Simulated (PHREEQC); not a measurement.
Consider water at 25 °C with 0.028 mol NaHS, 0.0079 mol NaOH and 0.0019 mol NaAsO2 per kg of water. Closed to the air; pH follows from the charge balance.

The numbers come from PHREEQC with the ion-association model, wateq4f.dat.

No solid was allowed to form.

Question: Predict the pH, ionic strength.

Answer: pH 11.78; ionic strength 0.0406 mol/kgw.

Question: In which forms is As present?

Answer: AsS(OH)(HS)- 60 %, H2AsO3- 40 % of the As.

Complexes and solids missing from the database can't appear. With this much S-2 the pH rests on the database's HS-/S-2 constant; if that pK is higher, the solution is more alkaline. The database's pK near 12.9 for HS-/S-2 is now thought far too low, so its S-2 is overstated. The polysulfide entries of wateq4f.dat were taken out for this run.
